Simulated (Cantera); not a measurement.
Input (Python, Cantera):

```python
import numpy as np
import cantera as ct

gas = ct.Solution("gri30.yaml")
gas.TPX = 1550, 790000, {'C2H4': 1, 'O2': 7.5, 'N2': 28.2}
reactor = ct.IdealGasConstPressureReactor(gas, energy="on", clone=False)
net = ct.ReactorNet([reactor])
net.rtol, net.atol = 1e-08, 1e-16
show = ['C2H4', 'O2', 'NO2', 'O', 'CH4', 'CO2']
times = np.geomspace(8e-06, 0.3, 14)

steps = ct.SolutionArray(gas, extra=["t"])
rows = []
print(f"{'t/s':>10s}{'T/K':>9s}{'P/Pa':>11s}" + "".join(f"{s:>11s}" for s in show))
for t in times:
    while net.time < t:
        t_next = net.step()
        steps.append(gas.state, t=t_next)
    rows.append([np.interp(t, steps.t, y) for y in (steps.T, steps.P, *steps(*show).X.T)])
    print(f"{t:10.3e}{rows[-1][0]:9.1f}{rows[-1][1]:11.4g}" + "".join(f"{x:11.3e}" for x in rows[-1][2:]))
rate = np.gradient(steps.T, steps.t)
print("integrator steps:", len(steps.t))
if steps.T.max() > steps.T[0] + 200:
    print(f"time of steepest temperature rise: {steps.t[rate.argmax()]:.4e} s")
gas.TPX = 1550, 790000, {'C2H4': 1, 'O2': 7.5, 'N2': 28.2}
gas.equilibrate("HP")
print(f"equilibrium (HP): T = {gas.T:.1f} K  " + "  ".join(f"{s} {gas[s].X[0]:.3e}" for s in show))
```

Result:

```
       t/s      T/K       P/Pa       C2H4         O2        NO2          O        CH4        CO2
 8.000e-06   2069.7    7.9e+05  8.329e-08  1.348e-01  9.442e-09  8.625e-03  1.109e-06  1.213e-02
 1.799e-05   2337.7    7.9e+05  1.744e-23  1.216e-01  1.740e-07  5.896e-03  3.151e-16  4.471e-02
 4.044e-05   2433.9    7.9e+05  5.897e-26  1.213e-01  3.149e-07  1.994e-03  1.714e-17  5.157e-02
 9.092e-05   2450.0    7.9e+05  2.873e-27  1.212e-01  4.738e-07  1.422e-03  2.363e-18  5.277e-02
 2.044e-04   2450.1    7.9e+05  6.393e-29  1.211e-01  8.992e-07  1.404e-03  1.245e-19  5.281e-02
 4.596e-04   2449.1    7.9e+05  7.135e-30  1.209e-01  1.842e-06  1.396e-03  8.172e-20  5.282e-02
 1.033e-03   2447.2    7.9e+05  6.815e-30  1.204e-01  3.866e-06  1.379e-03  7.979e-20  5.284e-02
 2.323e-03   2443.1    7.9e+05  6.242e-30  1.194e-01  7.945e-06  1.345e-03  7.603e-20  5.286e-02
 5.223e-03   2436.2    7.9e+05  5.348e-30  1.176e-01  1.497e-05  1.288e-03  6.983e-20  5.291e-02
 1.174e-02   2427.8    7.9e+05  4.422e-30  1.156e-01  2.341e-05  1.222e-03  6.287e-20  5.297e-02
 2.640e-02   2422.9    7.9e+05  3.953e-30  1.144e-01  2.830e-05  1.185e-03  5.909e-20  5.301e-02
 5.935e-02   2422.2    7.9e+05  3.889e-30  1.142e-01  2.901e-05  1.180e-03  5.855e-20  5.301e-02
 1.334e-01   2422.2    7.9e+05  3.888e-30  1.142e-01  2.902e-05  1.180e-03  5.854e-20  5.301e-02
 3.000e-01   2422.2    7.9e+05  3.888e-30  1.142e-01  2.902e-05  1.180e-03  5.854e-20  5.301e-02
integrator steps: 1593
time of steepest temperature rise: 6.8328e-06 s
equilibrium (HP): T = 2422.2 K  C2H4 5.165e-30  O2 1.142e-01  NO2 2.902e-05  O 1.180e-03  CH4 8.873e-20  CO2 5.301e-02
```

Detailed kinetics in Cantera: GRI-Mech 3.0 (53 species, 325 reactions). GRI-Mech 3.0 was tuned for natural gas; its chemistry of ethylene as a main component is partial and can be far from experiment.
